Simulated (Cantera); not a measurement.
Cantera with NASA thermochemical tables; ideal gases at 1 bar, condensed phases pure. Values are per mole of reaction as written; species without (g) are pure solids or liquids, kept so even where they would boil at 1 bar. NbO: taken at fixed stoichiometry.

Question: Between 300 and 950 K, where is each reaction favourable under standard conditions?
- Nb2O5 ⇌ O(g) + 2 NbO2(g)
- NbO2(g) ⇌ NbO + O(g)
- 2 NbO2 + H2O2(g) ⇌ H2O(g) + Nb2O5

Answer: 
- Nb2O5 ⇌ O(g) + 2 NbO2(g): ΔG° is 1578 kJ at 300 K and 1221 kJ at 950 K; it stays positive (K < 1). ΔH° is 1726 kJ and ΔS° 531 J/K at 950 K.
- NbO2(g) ⇌ NbO + O(g): ΔG° is 49 kJ at 300 K and 84 kJ at 950 K; it stays positive (K < 1). ΔH° is 40 kJ and ΔS° -46 J/K at 950 K.
- 2 NbO2 + H2O2(g) ⇌ H2O(g) + Nb2O5: ΔG° is -410 kJ at 300 K and -400 kJ at 950 K; it stays negative (K > 1). ΔH° is -417 kJ and ΔS° -17 J/K at 950 K.
